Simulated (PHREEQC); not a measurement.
Part of a PHREEQC output (ion-association model, phreeqc.dat) (species under 1e-09 mol/kgw left out):

```
Initial solution 1.

-----------------------------Solution composition------------------------------

	Elements           Molality       Moles

	B                 1.900e-03   1.900e-03
	Cl                1.600e-03   1.600e-03
	Cu(2)             4.600e-02   4.600e-02
	N(5)              9.200e-02   9.200e-02

----------------------------Description of solution----------------------------

                                       pH  =   2.887      Charge balance
                                       pe  =   4.000
    Specific Conductance (µS/cm,  30°C)  = 10280
                        Density (g/cm³)  =   1.00271
                               Volume (L)  =   1.00607
                        Activity of water  =   0.998
                 Ionic strength (mol/kgw)  =   1.394e-01
                       Mass of water (kg)  =   1.000e+00
                 Total alkalinity (eq/kg)  =  -1.600e-03
                       Temperature (°C)  =  30.00
                  Electrical balance (eq)  =   1.760e-11
 Percent error, 100*(Cat-|An|)/(Cat+|An|)  =   0.00
                               Iterations  =   8
                                  Total H  = 1.110197e+02
                                  Total O  = 5.578792e+01

----------------------------Distribution of species----------------------------

                                               Log       Log       Log    mole V
   Species          Molality    Activity  Molality  Activity     Gamma  cm³/mol

   H+              1.600e-03   1.297e-03    -2.796    -2.887    -0.091      0.00
   H2O             5.551e+01   9.976e-01     1.744    -0.001     0.000     18.09
B             1.900e-03
   H3BO3           1.900e-03   1.962e-03    -2.721    -2.707     0.014     39.59
   H2BO3-          1.250e-09   9.521e-10    -8.903    -9.021    -0.118     (0)
Cl            1.600e-03
   Cl-             1.514e-03   1.121e-03    -2.820    -2.950    -0.130     18.52
   CuCl+           8.567e-05   6.369e-05    -4.067    -4.196    -0.129     -0.15
   CuCl2           3.917e-08   4.045e-08    -7.407    -7.393     0.014     36.41
Cu(2)         4.600e-02
   Cu+2            4.591e-02   1.659e-02    -1.338    -1.780    -0.442    -25.89
   CuCl+           8.567e-05   6.369e-05    -4.067    -4.196    -0.129     -0.15
   CuOH+           1.716e-07   1.275e-07    -6.766    -6.894    -0.129     (0)
   CuCl2           3.917e-08   4.045e-08    -7.407    -7.393     0.014     36.41
   Cu2(OH)2+2      3.451e-08   1.160e-08    -7.462    -7.936    -0.473     (0)
N(5)          9.200e-02
   NO3-            9.200e-02   6.659e-02    -1.036    -1.177    -0.140     30.27

------------------------------Saturation indices-------------------------------

  Phase               SI** log IAP   log K(303 K,   1 atm)

  H2(g)           -13.83    -16.95   -3.11  H2
  H2O(g)           -1.38     -0.00    1.38  H2O
  O2(g)           -53.98    -56.90   -2.93  O2

**For a gas, SI = log10(fugacity). Fugacity = pressure * phi / 1 atm.
  For ideal gases, phi = 1.
```

What share of the Cl does its main species hold, and what mean charge does dissolved Cl carry?

Cl- holds 95 % of the Cl; over all its species the charge per Cl is -0.89.

No solid was allowed to form. Species that the database lacks are ignored. Rows of some solids may be left out of the saturation table. The pe isn't typed and stays at its default of 4, so the indices of metals, sulfur and redox gases mean little.
